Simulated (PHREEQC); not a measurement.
Part of a PHREEQC output (ion-association model, phreeqc.dat) (species under 1e-09 mol/kgw left out):

```
Initial solution 1.

-----------------------------Solution composition------------------------------

	Elements           Molality       Moles

	Cu(2)             2.400e-03   2.400e-03
	N(5)              4.800e-03   4.800e-03
	Na                1.080e-01   1.080e-01
	S(6)              5.660e-02   5.660e-02

----------------------------Description of solution----------------------------

                                       pH  =   2.770      Charge balance
                                       pe  =   4.000
    Specific Conductance (µS/cm,  24°C)  = 9776
                        Density (g/cm³)  =   1.00467
                               Volume (L)  =   1.00369
                        Activity of water  =   0.997
                 Ionic strength (mol/kgw)  =   1.514e-01
                       Mass of water (kg)  =   1.000e+00
                 Total alkalinity (eq/kg)  =  -5.200e-03
                       Temperature (°C)  =  24.00
                  Electrical balance (eq)  =   2.274e-13
 Percent error, 100*(Cat-|An|)/(Cat+|An|)  =   0.00
                               Iterations  =   7
                                  Total H  = 1.110176e+02
                                  Total O  = 5.574702e+01

----------------------------Distribution of species----------------------------

                                               Log       Log       Log    mole V
   Species          Molality    Activity  Molality  Activity     Gamma  cm³/mol

   H+              2.100e-03   1.698e-03    -2.678    -2.770    -0.092      0.00
   H2O             5.551e+01   9.972e-01     1.744    -0.001     0.000     18.06
Cu(2)         2.400e-03
   CuSO4           1.209e-03   1.252e-03    -2.917    -2.902     0.015     12.96
   Cu+2            1.191e-03   4.238e-04    -2.924    -3.373    -0.449    -25.84
   CuOH+           3.365e-09   2.489e-09    -8.473    -8.604    -0.131     (0)
N(5)          4.800e-03
   NO3-            4.800e-03   3.452e-03    -2.319    -2.462    -0.143     29.74
Na            1.080e-01
   Na+             1.007e-01   7.678e-02    -0.997    -1.115    -0.118     -1.05
   NaSO4-          7.299e-03   5.572e-03    -2.137    -2.254    -0.117     17.02
S(6)          5.660e-02
   SO4-2           4.499e-02   1.457e-02    -1.347    -1.836    -0.490     15.72
   NaSO4-          7.299e-03   5.572e-03    -2.137    -2.254    -0.117     17.02
   HSO4-           3.100e-03   2.355e-03    -2.509    -2.628    -0.119     40.53
   CuSO4           1.209e-03   1.252e-03    -2.917    -2.902     0.015     12.96

------------------------------Saturation indices-------------------------------

  Phase               SI** log IAP   log K(297 K,   1 atm)

  H2(g)           -13.59    -16.69   -3.10  H2
  H2O(g)           -1.53     -0.00    1.53  H2O
  O2(g)           -56.45    -59.34   -2.89  O2

**For a gas, SI = log10(fugacity). Fugacity = pressure * phi / 1 atm.
  For ideal gases, phi = 1.
```

Question: What share of the S does its main species hold, and what mean charge does dissolved S carry?

Answer: SO4-2 holds 79 % of the S; over all its species the charge per S is -1.77.

No solid was allowed to form. Rows of some solids may be left out of the saturation table. The pe isn't typed and stays at its default of 4, so the indices of metals, sulfur and redox gases mean little.
